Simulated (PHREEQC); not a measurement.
PHREEQC input (ion-association model, phreeqc.dat):

```
SOLUTION 1
  temp 60
  units mmol/kgw
  pH 7 charge
END
USE solution 1
INCREMENTAL_REACTIONS true
KINETICS 1
  Quartz
    -formula SiO2
    -m0 0.2
    -parms 28 1
  -steps 3.125e+07 3.125e+07 3.125e+07 3.125e+07 3.12e+07 3.13e+07 3.13e+07 3.12e+07 3.12e+07 3.13e+07 3.13e+07 3.12e+07 3.12e+07 3.13e+07 3.13e+07 3.12e+07
  -cvode true
EQUILIBRIUM_PHASES 1
  CO2(g) -0.5 10
  O2(g) -0.68 10
SELECTED_OUTPUT 1
  -reset false
  -pH true
  -pe true
  -ionic_strength true
  -water true
  -kinetic_reactants Quartz
  -totals C Si C(-4) C(4)
  -molalities H+ H4SiO4 CO3-2 OH- O2 HCO3- CO2 (CO2)2 H3SiO4- H2SiO4-2
  -saturation_indices Quartz SiO2(a)
PRINT
  -reset false
END
```

Selected output (columns that matter, 16 of 16 rows; time (s) added in front):

```
time (s)	mu	Si	m_H+	m_H4SiO4	si_Quartz	si_SiO2(a)	k_Quartz	dk_Quartz
3.125e+07	5.2055e-05	0.00012493	5.2055e-05	0.00012493	-0.3841	-1.449	0.19988	-0.00012493
6.25e+07	5.2055e-05	0.00019825	5.2055e-05	0.00019824	-0.1835	-1.2485	0.1998	-7.3314e-05
9.375e+07	5.2055e-05	0.00024132	5.2055e-05	0.00024132	-0.0982	-1.1631	0.19976	-4.3072e-05
1.25e+08	5.2056e-05	0.00026659	5.2055e-05	0.00026659	-0.0549	-1.1199	0.19973	-2.5275e-05
1.562e+08	5.2056e-05	0.00028142	5.2055e-05	0.00028142	-0.0314	-1.0964	0.19972	-1.4824e-05
1.875e+08	5.2056e-05	0.00029014	5.2056e-05	0.00029014	-0.0181	-1.0831	0.19971	-8.7216e-06
2.188e+08	5.2056e-05	0.00029526	5.2056e-05	0.00029526	-0.0105	-1.0755	0.1997	-5.1248e-06
2.5e+08	5.2056e-05	0.00029825	5.2056e-05	0.00029825	-0.0062	-1.0711	0.1997	-2.9889e-06
2.812e+08	5.2056e-05	0.00030002	5.2056e-05	0.00030001	-0.0036	-1.0686	0.1997	-1.7616e-06
3.125e+08	5.2056e-05	0.00030105	5.2056e-05	0.00030105	-0.0021	-1.0671	0.1997	-1.0324e-06
3.438e+08	5.2056e-05	0.00030165	5.2056e-05	0.00030165	-0.0012	-1.0662	0.1997	-6.0371e-07
3.75e+08	5.2056e-05	0.00030201	5.2056e-05	0.000302	-0.0007	-1.0657	0.1997	-3.5359e-07
4.062e+08	5.2056e-05	0.00030221	5.2056e-05	0.00030221	-0.0004	-1.0654	0.1997	-2.0804e-07
4.375e+08	5.2056e-05	0.00030234	5.2056e-05	0.00030233	-0.0003	-1.0652	0.1997	-1.231e-07
4.688e+08	5.2056e-05	0.00030241	5.2056e-05	0.00030241	-0.0002	-1.0651	0.1997	-7.2643e-08
5e+08	5.2056e-05	0.00030245	5.2056e-05	0.00030245	-0.0001	-1.065	0.1997	-4.2869e-08
```

Species that the database lacks are ignored. Away from 25 °C the constants follow the database's enthalpies or fits; those with neither stay at their 25 °C values.
